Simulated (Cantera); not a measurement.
Input (Python, Cantera) and output of one run.

```python
import numpy as np
import cantera as ct

gas_names = [...]  # 87 gases of nasa_gas.yaml made of C, H, Si
cond_names = """
    C(gr) C6H6(L) C7H8(L) C8H18(L),n-octa Si(cr) Si(L) SiC(b)
""".split()


# ... load() reads the species with a 1 bar reference pressure and builds the phases ...
atoms = {
    'SiC': {'Si': 1, 'C': 1},
    'H2': {'H': 2},
}
top_T = {'C(gr)': 4500, 'SiC(b)': 3050}  # K; cautious upper limits of use, not melting points


# ... equilibrate(T, P, feed) seeds the gas with the atoms and calls Mixture.equilibrate('TP', solver="gibbs", rtol=1e-10, max_steps=50000) ...
results = []
P = 54  # Pa
for T in [1400, 1550, 1700, 1850, 2000, 2150, 2300, 2450, 2600, 2750, 2900]:
    for m in [0.14, 0.24, 0.41, 0.69, 1.2, 2, 3.4]:
        feed = {'SiC': 1, 'H2': m}  # mol
        mix = equilibrate(T, P, feed)
        results.append((T, P, feed, dict(zip(mix.species_names, mix.species_moles))))

for T, P, feed, n in results:
    print(f"{T:7g} {feed['H2']:10.4g}  " + (" + ".join(c for c in cond_names if n.get(c, 0) > 1e-12) or "gas only"))
```

Output:

```
   1400       0.14  SiC(b)
   1400       0.24  SiC(b)
   1400       0.41  SiC(b)
   1400       0.69  SiC(b)
   1400        1.2  SiC(b)
   1400          2  SiC(b)
   1400        3.4  SiC(b)
   1550       0.14  SiC(b)
   1550       0.24  SiC(b)
   1550       0.41  SiC(b)
   1550       0.69  SiC(b)
   1550        1.2  SiC(b)
   1550          2  SiC(b)
   1550        3.4  SiC(b)
   1700       0.14  SiC(b)
   1700       0.24  SiC(b)
   1700       0.41  SiC(b)
   1700       0.69  SiC(b)
   1700        1.2  SiC(b)
   1700          2  SiC(b)
   1700        3.4  SiC(b)
   1850       0.14  SiC(b)
   1850       0.24  SiC(b)
   1850       0.41  SiC(b)
   1850       0.69  SiC(b)
   1850        1.2  SiC(b)
   1850          2  SiC(b)
   1850        3.4  SiC(b)
   2000       0.14  C(gr) + SiC(b)
   2000       0.24  C(gr) + SiC(b)
   2000       0.41  C(gr) + SiC(b)
   2000       0.69  C(gr) + SiC(b)
   2000        1.2  C(gr) + SiC(b)
   2000          2  C(gr) + SiC(b)
   2000        3.4  C(gr) + SiC(b)
   2150       0.14  C(gr) + SiC(b)
   2150       0.24  C(gr) + SiC(b)
   2150       0.41  C(gr) + SiC(b)
   2150       0.69  C(gr) + SiC(b)
   2150        1.2  C(gr) + SiC(b)
   2150          2  C(gr) + SiC(b)
   2150        3.4  C(gr) + SiC(b)
   2300       0.14  C(gr) + SiC(b)
   2300       0.24  C(gr) + SiC(b)
   2300       0.41  C(gr) + SiC(b)
   2300       0.69  C(gr) + SiC(b)
   2300        1.2  C(gr) + SiC(b)
   2300          2  C(gr)
   2300        3.4  C(gr)
   2450       0.14  C(gr)
   2450       0.24  C(gr)
   2450       0.41  C(gr)
   2450       0.69  C(gr)
   2450        1.2  C(gr)
   2450          2  C(gr)
   2450        3.4  C(gr)
   2600       0.14  C(gr)
   2600       0.24  C(gr)
   2600       0.41  C(gr)
   2600       0.69  C(gr)
   2600        1.2  C(gr)
   2600          2  C(gr)
   2600        3.4  C(gr)
   2750       0.14  C(gr)
   2750       0.24  C(gr)
   2750       0.41  C(gr)
   2750       0.69  C(gr)
   2750        1.2  gas only
   2750          2  gas only
   2750        3.4  gas only
   2900       0.14  gas only
   2900       0.24  gas only
   2900       0.41  gas only
   2900       0.69  gas only
   2900        1.2  gas only
   2900          2  gas only
   2900        3.4  gas only
```

Method: chemical equilibrium by Gibbs-energy minimisation in Cantera with the NASA 1993 tables (ideal gas, pure condensed phases).
